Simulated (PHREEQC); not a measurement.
**Brine: speciation**

Consider water at 88 °C with 5.5 mol/kgw NaCl and 0.035 mol/kgw Na2SO4. Closed to the air; pH follows from the charge balance.

The numbers come from PHREEQC with the Pitzer model, pitzer.dat.

Give the saturation index SI = log(IAP/K) of Halite (NaCl), Thenardite (Na2SO4), Mirabilite (Na2SO4:10H2O), before anything precipitates. Which could form?

Halite -0.24; Thenardite -1.24; Mirabilite -3.20. All of them are undersaturated.

Constants without temperature data keep their 25 °C values here.
